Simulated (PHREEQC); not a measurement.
1.6 g of hydrous ferric oxide (600 m²/g; 0.2 weak and 0.005 strong sites per Fe, Dzombak-Morel constants, diffuse double layer) in 1 kg of water with 0.3 mol/kgw of an inert sodium salt and 1.4e-05 mol NaAsO2 and 0.00032 mol H3BO3, at 25 °C; the pH is set by adding NaOH or the inert anion's acid. No oxygen is let in. CO2 from the air is kept out. No solid was allowed to form.

Base run: PHREEQC, ion-association model, wateq4f.dat. Each further column changes one thing. The table gives B sorbed (%).

```csv
pH,base,no electrostatic term (-no_edl),background salt from 0.3 to 0.03 mol/kgw,oxide from 1.6 to 8 g/kgw
3,0.0,0.0,0.1,0.1
3.75,0.1,0.0,0.3,0.3
4.5,0.2,0.0,0.6,1.1
4.88,0.4,0.0,…,1.8
5.62,0.7,0.0,1.0,…
6.38,1.0,0.2,1.1,4.9
7.12,1.2,0.6,1.1,…
7.5,1.2,0.9,1.1,5.6
8.25,1.0,1.0,1.0,5.0
9,0.6,0.4,0.7,…
```

Q: Fill in the missing entries.

A: 
- 4.88, background salt from 0.3 to 0.03 mol/kgw: 0.8
- 5.62, oxide from 1.6 to 8 g/kgw: 3.5
- 7.12, oxide from 1.6 to 8 g/kgw: 5.5
- 9, oxide from 1.6 to 8 g/kgw: 3.0

The oxide is taken as insoluble; below pH 4 it would dissolve.
